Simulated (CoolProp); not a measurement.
A single-stage vapour-compression cycle with the fluid: evaporating at 294.15 K (dew point), condensing at 343.15 K (bubble point), superheat 5 K, subcooling 0 K, compressor efficiency 0.6, no pressure losses. The same conditions are run with several fluids, on thermodynamics alone (safety and materials aside).

The numbers come from the reference Helmholtz-energy equation of state of each fluid (R114: Platzer 1990; R245fa: Akasaka 2015; n-perfluorobutane: Gao 2022; isopentane: Lemmon 2006; n-pentane: Thol 2019; R152A: Outcalt 1996) in CoolProp. The equations of Platzer and Polt are older, rougher fits.

| fluid | cooling COP | pressure ratio | discharge temperature (K) | refrigerating effect (kJ/kg) | volumetric capacity (kJ/m³) |
|---|---|---|---|---|---|
| R114 | 2.66 | 3.93 | 350.7 | [?] | 1130 |
| R245fa | 2.79 | 4.77 | 357.8 | [?] | 944 |
| n-perfluorobutane | 1.84 | 3.91 | 343.1 | 35.7 | [?] |
| isopentane | 2.83 | 4.48 | 351.8 | 240 | 573 |
| n-pentane | 2.88 | 4.82 | [?] | [?] | 455 |
| R152A | [?] | 3.57 | [?] | 196 | 3120 |

Fill in the missing entries.


- R114, refrigerating effect (kJ/kg): 82.6
- R245fa, refrigerating effect (kJ/kg): 131
- n-perfluorobutane, volumetric capacity (kJ/m³): 873
- n-pentane, discharge temperature (K): 353.9
- n-pentane, refrigerating effect (kJ/kg): 259
- R152A, cooling COP: 2.70
- R152A, discharge temperature (K): 378.5

The compression ends wet for: n-perfluorobutane.
